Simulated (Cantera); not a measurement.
An adiabatic, constant-pressure homogeneous reactor starts with C2H4 : O2 : N2 = 1 : 6 : 22.6 (molar parts), at 1548 K and 5.00 bar.

Detailed kinetics in Cantera: GRI-Mech 3.0 (53 species, 325 reactions). GRI-Mech 3.0 was tuned for natural gas; its chemistry of ethylene as a main component is partial and can be far from experiment.

### Question
Predict: time of steepest temperature rise; temperature at 7.00 s; equilibrium temperature; x(O2) at 7.00 s; x(CO) at 7.00 s; x(N2O) at 7.00 s.

### Answer
```
Property                                                            Result
---------------------------------  ---------------------------------------
time of steepest temperature rise                                  8.79 µs
temperature at 7.00 s                                               2568 K
equilibrium temperature                                             2568 K
x(O2) at 7.00 s                      0.0919 (gas-phase equilibrium 0.0919)
x(CO) at 7.00 s                    0.00483 (gas-phase equilibrium 0.00483)
x(N2O) at 7.00 s                   2.03e-6 (gas-phase equilibrium 2.03e-6)
```
